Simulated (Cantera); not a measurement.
Source: NASA polynomial tables (part measured, part estimated), evaluated in Cantera. Values are per mole of reaction as written; species without (g) are pure solids or liquids, kept so even where they would boil at 1 bar.

2 NO(g) + ZrO2(g) ⇌ Zr + 2 NO2(g), with ΔH° = 172.0 kJ and ΔS° = -176.1 J/K at 300 K.

Problem. How far is the shortcut ΔG° ≈ ΔH°(300 K) − T·ΔS°(300 K) from the full temperature-dependent value at 1273, 1373, 1473, 1573, 1673 K?

Solution. 
```json
[
 {"T (K)": "1273", "shortcut (kJ)": "396.2", "full (kJ)": "394.2", "difference (kJ)": "1.9", "difference in log10 K": "-0.08", "condensed phases": "Zr(β)"},
 {"T (K)": "1373", "shortcut (kJ)": "413.8", "full (kJ)": "410.8", "difference (kJ)": "3.0", "difference in log10 K": "-0.11", "condensed phases": "Zr(β)"},
 {"T (K)": "1473", "shortcut (kJ)": "431.4", "full (kJ)": "427.3", "difference (kJ)": "4.1", "difference in log10 K": "-0.15", "condensed phases": "Zr(β)"},
 {"T (K)": "1573", "shortcut (kJ)": "449.0", "full (kJ)": "443.7", "difference (kJ)": "5.3", "difference in log10 K": "-0.18", "condensed phases": "Zr(β)"},
 {"T (K)": "1673", "shortcut (kJ)": "466.6", "full (kJ)": "460.0", "difference (kJ)": "6.6", "difference in log10 K": "-0.21", "condensed phases": "Zr(β)"}
]
```
The shortcut ignores heat capacities and the phase changes listed.
